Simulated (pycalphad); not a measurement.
Effect of Mn content in Si-Mn

Computed with pycalphad from the COST 507 light-alloy database (1999), at 1 atm. These are 1990s assessments: newer ones move some temperatures and phases. Phase fractions are per mole of atoms. Kinetics are ignored, which matters at the lower temperatures.

Question: One of these alloys has its liquidus at 1555 K, its solidus at 1513 K, and holds MN5SI3 0.95, MNSI 0.05 at 650 K. Which?
(A) Si-76.07Mn (wt.%)
(B) Si-96.21Mn (wt.%)
(C) Si-62.89Mn (wt.%)
(D) Si-26.36Mn (wt.%)

Answer: A, Si-76.07Mn (wt.%). The others: Si-26.36Mn (wt.%), liquidus 1599, solidus 1417; Si-62.89Mn (wt.%), liquidus 1534, solidus 1423; Si-96.21Mn (wt.%), liquidus 1458, solidus 1411

Database names, with the compositions (at.%) that they take in these runs: MNSI: Si 50 Mn 50; MN5SI3: Mn 62 Si 38.
